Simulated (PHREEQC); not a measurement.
Predominance of Al at 40 °C: total Al 9e-06 mol/kgw, in an inert sodium salt; pH is set by adding NaOH or an inert acid, and the ionic strength runs from 0.10 to 0.15 mol/kgw over the map. No CO2 enters from the air. The second axis is log10 of total F in mol/kgw; Al is present as Al, under 0.21 atm of O2. The run lets Gibbsite precipitate or redissolve, and no other solid.  Each point names the form that holds most of the Al.

Equilibrium calculation in PHREEQC: ion-association model, wateq4f.dat.

```
log total F | pH from 2 to 12 in steps of 0.83
  -2.6 | dddddddbaaaaa
  -3.1 | edddddbbaaaaa
  -3.6 | eedddbbbaaaaa
  -4.1 | feeeebbbaaaaa
  -4.6 | ffeebbbbaaaaa
  -5.1 | cfffbbbbaaaaa
  -5.6 | ccccbbbbaaaaa
  -6.1 | ccccbbbbaaaaa
  -6.6 | ccccbbbbaaaaa
  -7.1 | ccccbbbbaaaaa
  -7.6 | ccccbbbbaaaaa
  -8.1 | ccccbbbbaaaaa
  -8.6 | ccccbbbbaaaaa
```

Key: a = Al(OH)4-, b = Gibbsite (solid), c = Al+3, d = AlF3 (aq), e = AlF2+, f = AlF+2.

Phases and species missing from the database can't appear, and slow reactions may keep a real system off this map. Away from 25 °C the constants follow the database's enthalpies or fits; those with neither stay at their 25 °C values. Fluoro complexes past AlF4- and FeF3 are missing from the database.
